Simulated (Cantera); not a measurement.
A freely propagating, adiabatic, planar premixed flame of 5.32 % C2H6, 16.9 % O2, 77.7 % N2, equivalence ratio 1.1, unburnt at 398 K and 1.00 atm; mixture-averaged transport, grid criteria slope 0.08 and curve 0.16, no radiation.

Computed with Cantera and GRI-Mech 3.0 (53 species, 325 reactions). Burning velocities carry a grid error of a few per cent, more on coarse grids.

Task: Predict: laminar burning velocity; thermal thickness; peak x(CH3); peak x(H2O2); peak x(CO); peak x(C2H4).

Result: 
```
Property                     Result
------------------------  ---------
laminar burning velocity  47.7 cm/s
thermal thickness          0.425 mm
peak x(CH3)                 0.00232
peak x(H2O2)                9.12e-5
peak x(CO)                   0.0561
peak x(C2H4)                0.00521
```
